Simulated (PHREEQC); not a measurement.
PHREEQC input (Pitzer model, pitzer.dat):

```
SOLUTION 1
  temp 20
  units mol/kgw
  pH 7 charge
  Cl 3.2
  Na 3.2
  S(6) 0.19
  Mg 0.19
  Br 0.45
  K 0.45
END
```

Output (species under 1e-08 mol/kgw left out):

```
Initial solution 1.

-----------------------------Solution composition------------------------------

	Elements           Molality       Moles

	Br                4.500e-01   4.500e-01
	Cl                3.200e+00   3.200e+00
	K                 4.500e-01   4.500e-01
	Mg                1.900e-01   1.900e-01
	Na                3.200e+00   3.200e+00
	S(6)              1.900e-01   1.900e-01

----------------------------Description of solution----------------------------

                                       pH  =   6.231      Charge balance
                                       pe  =   4.000
    Specific Conductance (µS/cm,  20°C)  = 170084
                        Density (g/cm³)  =   1.16452
                               Volume (L)  =   1.08494
                        Activity of water  =   0.860
                 Ionic strength (mol/kgw)  =   4.410e+00
                       Mass of water (kg)  =   1.000e+00
                 Total alkalinity (eq/kg)  =   2.952e-15
                       Temperature (°C)  =  20.00
                  Electrical balance (eq)  =  -1.273e-10
 Percent error, 100*(Cat-|An|)/(Cat+|An|)  =  -0.00
                               Iterations  =  11
                         Gamma iterations  =   5
                      Osmotic coefficient  =   1.08956
                         Density of water  =   0.99820
                                  Total H  = 1.110124e+02
                                  Total O  = 5.626622e+01

----------------------------Distribution of species----------------------------

                                                    MacInnes  MacInnes
                                MacInnes       Log       Log       Log    mole V
   Species          Molality    Activity  Molality  Activity     Gamma  cm³/mol

   H+              2.205e-07   5.874e-07    -6.657    -6.231     0.426      0.00
   OH-             2.858e-08   1.002e-08    -7.544    -7.999    -0.455      2.34
   H2O             5.551e+01   8.601e-01     1.744    -0.065     0.000     18.05
Br            4.500e-01
   Br-             4.500e-01   3.079e-01    -0.347    -0.512    -0.165     25.76
Cl            3.200e+00
   Cl-             3.200e+00   1.843e+00     0.505     0.266    -0.240     19.68
K             4.500e-01
   K+              4.500e-01   2.947e-01    -0.347    -0.531    -0.184     11.37
Mg            1.900e-01
   Mg+2            1.900e-01   2.136e-01    -0.721    -0.670     0.051    -18.38
   MgOH+           4.413e-07   3.114e-07    -6.355    -6.507    -0.151     (0)
Na            3.200e+00
   Na+             3.200e+00   3.178e+00     0.505     0.502    -0.003      0.74
S(6)          1.900e-01
   SO4-2           1.900e-01   2.369e-03    -0.721    -2.625    -1.904     24.18
   HSO4-           2.494e-07   1.155e-07    -6.603    -6.937    -0.334     41.46

------------------------------Saturation indices-------------------------------

  Phase               SI** log IAP   log K(293 K,   1 atm)

  Arcanite         -1.74     -3.69   -1.95  K2SO4
  Bischofite       -5.19     -0.53    4.65  MgCl2:6H2O
  Brucite          -5.73    -16.67  -10.94  Mg(OH)2
  Carnallite       -5.20     -0.80    4.40  KMgCl3:6H2O
  Epsomite         -1.87     -3.75   -1.89  MgSO4:7H2O
  Glaserite        -2.46     -6.34   -3.88  NaK3(SO4)2
  H2O(g)           -1.70     -0.07    1.63  H2O
  Halite           -0.80      0.77    1.57  NaCl
  Hexahydrite      -2.13     -3.69   -1.55  MgSO4:6H2O
  Kainite          -3.56     -3.76   -0.19  KMgClSO4:3H2O
  Kieserite        -3.18     -3.36   -0.18  MgSO4:H2O
  Leonhardite      -2.67     -3.56   -0.89  MgSO4:4H2O
  Leonite          -3.27     -7.24   -3.98  K2Mg(SO4)2:4H2O
  MgCl2_2H2O      -15.25     -0.27   14.98  MgCl2:2H2O
  MgCl2_4H2O       -7.48     -0.40    7.08  MgCl2:4H2O
  Mirabilite       -0.81     -2.28   -1.46  Na2SO4:10H2O
  Misenite        -49.20    -60.01  -10.81  K8H6(SO4)7
  Pentahydrite     -2.34     -3.62   -1.28  MgSO4:5H2O
  Schoenite        -3.05     -7.38   -4.33  K2Mg(SO4)2:6H2O
  Sylvite          -1.11     -0.27    0.84  KCl
  Thenardite       -1.34     -1.62   -0.28  Na2SO4

**For a gas, SI = log10(fugacity). Fugacity = pressure * phi / 1 atm.
  For ideal gases, phi = 1.
```

Precipitation was switched off in this run. Rows of some solids may be left out of the saturation table. The pe isn't typed and stays at its default of 4, so the indices of metals, sulfur and redox gases mean little.
